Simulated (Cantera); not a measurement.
Input: 1 mol Ti, 83 mol H2, 280 mol N2, 0.6 mol C3H8, equilibrated at 1950 K and 1.00 bar.

Cantera equilibrium calculation (NASA polynomials, part measured and part estimated; ideal gas, pure solids and liquids). Candidate condensed phases: C, C6H6, C7H8, C8H18, Ti, TiC, TiN; 93 gas species. Mutual solubility and eutectic melting of coexisting phases are not modelled. TiN, TiC: taken at fixed stoichiometry. Condensed phases not in the tables: solid solutions among these carbides, nitrides and lower oxides. The numbers say what is thermodynamically allowed, not how fast it happens.

Base state: N2 0.764, H2 0.232, HCN 0.00331, H 0.000552, HNC 0.000172, C2H2 (acetylene) 5.41e-5, CH4 1.71e-5 (mole fractions); condensed: TiC(s) + TiN(s).

Question: What changes in the equilibrium state with this change: pressure from 1.00 bar to 36.0 Pa?

Answer: 
```
species             before    after
----------------  --------  -------
N2                   0.764    0.754
H2                   0.232    0.215
H                 0.000552   0.0280
CH4                1.71e-5  3.36e-9
C2H2 (acetylene)   5.41e-5  2.02e-5
HCN                0.00331  0.00201
TiC(s), mol          0.481    0.999
TiN(s), mol          0.519        0
```
TiC: taken at fixed stoichiometry.
